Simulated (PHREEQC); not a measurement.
PHREEQC input (ion-association model, phreeqc.dat):

```
SOLUTION_MASTER_SPECIES
  Tma  Tma+  0  Tma  74.145  # tetramethylammonium, taken as a free cation
SOLUTION_SPECIES
  Tma+ = Tma+
    -log_k 0
    -gamma 4.0 0
SOLUTION 1
  temp 90
  units mmol/kgw
  pH 7 charge
  K 17
  C(4) 18
  Cl 2
  Tma 2
END
```

Output (species under 1e-12 mol/kgw left out):

```
Initial solution 1.

-----------------------------Solution composition------------------------------

	Elements           Molality       Moles

	C(4)              1.800e-02   1.800e-02
	Cl                2.000e-03   2.000e-03
	K                 1.700e-02   1.700e-02
	Tma               2.000e-03   2.000e-03

----------------------------Description of solution----------------------------

                                       pH  =   7.507      Charge balance
                                       pe  =   4.000
    Specific Conductance (µS/cm,  90°C)  = 5505
                        Density (g/cm³)  =   0.96657
                               Volume (L)  =   1.03662
                        Activity of water  =   0.999
                 Ionic strength (mol/kgw)  =   1.906e-02
                       Mass of water (kg)  =   1.000e+00
                 Total alkalinity (eq/kg)  =   1.700e-02
                       Total CO2 (mol/kg)  =   1.800e-02
                       Temperature (°C)  =  90.00
                  Electrical balance (eq)  =  -1.418e-11
 Percent error, 100*(Cat-|An|)/(Cat+|An|)  =  -0.00
                               Iterations  =   4
                                  Total H  = 1.110293e+02
                                  Total O  = 5.555915e+01

----------------------------Distribution of species----------------------------

                                               Log       Log       Log    mole V
   Species          Molality    Activity  Molality  Activity     Gamma  cm³/mol

   OH-             1.483e-05   1.264e-05    -4.829    -4.898    -0.069     -5.00
   H+              3.548e-08   3.113e-08    -7.450    -7.507    -0.057      0.00
   H2O             5.551e+01   9.993e-01     1.744    -0.000     0.000     18.66
C(4)          1.800e-02
   HCO3-           1.686e-02   1.454e-02    -1.773    -1.838    -0.064     25.39
   CO2             1.077e-03   1.081e-03    -2.968    -2.966     0.002     38.10
   CO3-2           6.195e-05   3.422e-05    -4.208    -4.466    -0.258    -10.64
   (CO2)2          9.440e-08   9.481e-08    -7.025    -7.023     0.002     76.21
Cl            2.000e-03
   Cl-             2.000e-03   1.707e-03    -2.699    -2.768    -0.069     17.01
K             1.700e-02
   K+              1.700e-02   1.450e-02    -1.770    -1.839    -0.069     10.15
Tma           2.000e-03
   Tma+            2.000e-03   1.710e-03    -2.699    -2.767    -0.068     (0)

------------------------------Saturation indices-------------------------------

  Phase               SI** log IAP   log K(363 K,   1 atm)

  CO2(g)           -1.02     -2.97   -1.94  CO2
  H2(g)           -23.28    -26.39   -3.12  H2
  H2O(g)           -0.16     -0.00    0.16  H2O
  O2(g)           -19.26    -22.37   -3.11  O2
  Sylvite          -5.77     -4.61    1.17  KCl

**For a gas, SI = log10(fugacity). Fugacity = pressure * phi / 1 atm.
  For ideal gases, phi = 1.
```

Precipitation was switched off in this run. (CH3)4N+ isn't in the database: it is added as a free cation with an ion size of 4 Å. Constants without temperature data keep their 25 °C values here. Rows of some solids may be left out of the saturation table. The pe isn't typed and stays at its default of 4, so the indices of metals, sulfur and redox gases mean little. The printed conductance leaves out ions that have no diffusion coefficient in the database. Solids whose constants lack an enthalpy keep their 25 °C log K in the table.
